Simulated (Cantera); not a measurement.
A closed system holds: 1 mol Si, a varied amount of CO, 1.1 mol N2, at 1 atm.

Points: T (K) = 775, 875, 975, 1075, 1175, 1275, 1375, 1475, 1575, 1675, 1775, 1875; n(CO) (mol) = 0.45, 0.58, 0.73, 0.94, 1.2, 1.5, 1.9, 2.5.

Cantera's Mixture.equilibrate('TP', solver="vcs", rtol=1e-11, max_steps=5000) on the NASA tables stopped like this:

```
ERROR: FAILURE its = 5001!

*******************************************************************************
CanteraError thrown by MultiPhase::equilibrate:
VCS solver failed. Return code: -1
*******************************************************************************
```

Task: What got this run through?

Result: One answer among several that fit: The failure is numerical, not chemical. The same input converged with solver="gibbs", rtol=1e-10, max_steps=50000, and the result passed a check of the equilibrium conditions:
```
    775       0.45  C(gr) + Si2N2O(s) + Si3N4(a)
    775       0.58  C(gr) + SiO2(Lqz) + Si2N2O(s)
    775       0.73  C(gr) + SiO2(Lqz) + Si2N2O(s)
    775       0.94  C(gr) + SiO2(Lqz) + Si2N2O(s)
    775        1.2  C(gr) + SiO2(Lqz) + Si2N2O(s)
    775        1.5  C(gr) + SiO2(Lqz) + Si2N2O(s)
    775        1.9  C(gr) + SiO2(Lqz) + Si2N2O(s)
    775        2.5  C(gr) + SiO2(Lqz)
    875       0.45  C(gr) + Si2N2O(s) + Si3N4(a)
    875       0.58  C(gr) + SiO2(hqz) + Si2N2O(s)
    875       0.73  C(gr) + SiO2(hqz) + Si2N2O(s)
    875       0.94  C(gr) + SiO2(hqz) + Si2N2O(s)
    875        1.2  C(gr) + SiO2(hqz) + Si2N2O(s)
    875        1.5  C(gr) + SiO2(hqz) + Si2N2O(s)
    875        1.9  C(gr) + SiO2(hqz) + Si2N2O(s)
    875        2.5  C(gr) + SiO2(hqz)
    975       0.45  C(gr) + Si2N2O(s) + Si3N4(a)
    975       0.58  C(gr) + SiO2(hqz) + Si2N2O(s)
    975       0.73  C(gr) + SiO2(hqz) + Si2N2O(s)
    975       0.94  C(gr) + SiO2(hqz) + Si2N2O(s)
    975        1.2  C(gr) + SiO2(hqz) + Si2N2O(s)
    975        1.5  C(gr) + SiO2(hqz) + Si2N2O(s)
    975        1.9  C(gr) + SiO2(hqz) + Si2N2O(s)
    975        2.5  C(gr) + SiO2(hqz)
   1075       0.45  C(gr) + Si2N2O(s) + Si3N4(a)
   1075       0.58  C(gr) + SiO2(hqz) + Si2N2O(s)
   1075       0.73  C(gr) + SiO2(hqz) + Si2N2O(s)
   1075       0.94  C(gr) + SiO2(hqz) + Si2N2O(s)
   1075        1.2  C(gr) + SiO2(hqz) + Si2N2O(s)
   1075        1.5  C(gr) + SiO2(hqz) + Si2N2O(s)
   1075        1.9  C(gr) + SiO2(hqz) + Si2N2O(s)
   1075        2.5  C(gr) + SiO2(hqz)
   1175       0.45  C(gr) + Si2N2O(s) + Si3N4(a)
   1175       0.58  C(gr) + SiO2(hqz) + Si2N2O(s)
   1175       0.73  C(gr) + SiO2(hqz) + Si2N2O(s)
   1175       0.94  C(gr) + SiO2(hqz) + Si2N2O(s)
   1175        1.2  C(gr) + SiO2(hqz) + Si2N2O(s)
   1175        1.5  C(gr) + SiO2(hqz) + Si2N2O(s)
   1175        1.9  C(gr) + SiO2(hqz) + Si2N2O(s)
   1175        2.5  C(gr) + SiO2(hqz)
   1275       0.45  C(gr) + Si2N2O(s) + Si3N4(a)
   1275       0.58  C(gr) + SiO2(hqz) + Si2N2O(s)
   1275       0.73  C(gr) + SiO2(hqz) + Si2N2O(s)
   1275       0.94  C(gr) + SiO2(hqz) + Si2N2O(s)
   1275        1.2  C(gr) + SiO2(hqz) + Si2N2O(s)
   1275        1.5  C(gr) + SiO2(hqz) + Si2N2O(s)
   1275        1.9  C(gr) + SiO2(hqz) + Si2N2O(s)
   1275        2.5  C(gr) + SiO2(hqz)
   1375       0.45  C(gr) + Si2N2O(s) + Si3N4(a)
   1375       0.58  C(gr) + Si2N2O(s)
   1375       0.73  C(gr) + SiO2(hqz) + Si2N2O(s)
   1375       0.94  C(gr) + SiO2(hqz) + Si2N2O(s)
   1375        1.2  C(gr) + SiO2(hqz) + Si2N2O(s)
   1375        1.5  C(gr) + SiO2(hqz) + Si2N2O(s)
   1375        1.9  C(gr) + SiO2(hqz) + Si2N2O(s)
   1375        2.5  C(gr) + SiO2(hqz)
   1475       0.45  C(gr) + Si2N2O(s) + Si3N4(a)
   1475       0.58  C(gr) + Si2N2O(s)
   1475       0.73  C(gr) + Si2N2O(s)
   1475       0.94  C(gr) + SiO2(hqz) + Si2N2O(s)
   1475        1.2  C(gr) + SiO2(hqz) + Si2N2O(s)
   1475        1.5  C(gr) + SiO2(hqz) + Si2N2O(s)
   1475        1.9  C(gr) + SiO2(hqz) + Si2N2O(s)
   1475        2.5  C(gr) + SiO2(hqz)
   1575       0.45  C(gr) + Si2N2O(s) + Si3N4(a)
   1575       0.58  C(gr) + Si2N2O(s)
   1575       0.73  C(gr) + Si2N2O(s)
   1575       0.94  C(gr) + Si2N2O(s)
   1575        1.2  C(gr) + Si2N2O(s)
   1575        1.5  C(gr) + SiO2(hqz) + Si2N2O(s)
   1575        1.9  C(gr) + SiO2(hqz) + Si2N2O(s)
   1575        2.5  C(gr) + SiO2(hqz) + Si2N2O(s)
   1675       0.45  C(gr) + Si2N2O(s) + Si3N4(a)
   1675       0.58  C(gr) + Si2N2O(s)
   1675       0.73  C(gr) + Si2N2O(s)
   1675       0.94  C(gr) + Si2N2O(s)
   1675        1.2  C(gr) + Si2N2O(s)
   1675        1.5  C(gr) + Si2N2O(s)
   1675        1.9  C(gr) + Si2N2O(s)
   1675        2.5  C(gr) + Si2N2O(s)
   1775       0.45  C(gr) + SiC(b) + Si2N2O(s)
   1775       0.58  C(gr) + Si2N2O(s)
   1775       0.73  C(gr) + Si2N2O(s)
   1775       0.94  C(gr) + Si2N2O(s)
   1775        1.2  C(gr) + Si2N2O(s)
   1775        1.5  C(gr) + Si2N2O(s)
   1775        1.9  C(gr) + Si2N2O(s)
   1775        2.5  C(gr) + Si2N2O(s)
   1875       0.45  SiC(b) + Si2N2O(s)
   1875       0.58  C(gr) + SiC(b) + Si2N2O(s)
   1875       0.73  C(gr) + Si2N2O(s)
   1875       0.94  C(gr) + Si2N2O(s)
   1875        1.2  C(gr) + Si2N2O(s)
   1875        1.5  C(gr) + Si2N2O(s)
   1875        1.9  C(gr) + Si2N2O(s)
   1875        2.5  C(gr) + Si2N2O(s)
```

The gas is ideal and each condensed phase is pure. N2 is the only nitrogen source here; it is nearly inert below about 1500 K, so the nitride shown seldom forms there in practice. Mutual solubility and eutectic melting of coexisting phases are not modelled. The tables hold silica as quartz up to 1696 K and as liquid above; real silica turns to tridymite and cristobalite and melts near 1996 K.
